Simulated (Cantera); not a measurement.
A perfectly stirred reactor is fed with 0.231 % C₂H₆, 3.56 % O₂, 96.2 % N₂, equivalence ratio 0.23, at 1.80 bar; it is held at 1375 K, and followed from long to short residence time.

Detailed kinetics in Cantera: GRI-Mech 3.0 (53 species, 325 reactions).

x: mole fraction; the columns are a selection and need not sum to one.

```
τ (s)    x C₂H₆    x O₂      x CO    x CO₂     x H₂     x CH₂
------  -------  ------  --------  -------  -------  --------
2.2     2.23e-7  0.0275   1.84e-5  0.00459  5.76e-7  6.06e-11
1.1     3.50e-7  0.0275   2.96e-5  0.00458  9.24e-7  1.24e-10
0.52    5.64e-7  0.0275   4.93e-5  0.00456  1.55e-6  2.68e-10
0.25        ___  0.0275       ___  0.00452      ___  5.62e-10
0.12    1.39e-6  0.0275  0.000132  0.00447  4.42e-6   1.17e-9
0.061   2.08e-6  0.0276  0.000206  0.00439  7.23e-6   2.29e-9
0.030       ___  0.0276       ___  0.00426      ___       ___
0.015   4.74e-6  0.0277  0.000498  0.00407  2.01e-5   9.11e-9
0.0071  7.45e-6  0.0279  0.000770  0.00378  3.46e-5   1.90e-8
0.0035  1.17e-5  0.0281   0.00112  0.00339  5.78e-5   3.82e-8
```

**Question.** Complete the blanks.

**Answer.** 
- 0.25, x C₂H₆: 8.89e-7
- 0.25, x CO: 8.10e-5
- 0.25, x H₂: 2.61e-6
- 0.030, x C₂H₆: 3.15e-6
- 0.030, x CO: 0.000325
- 0.030, x H₂: 1.21e-5
- 0.030, x CH₂: 4.61e-9
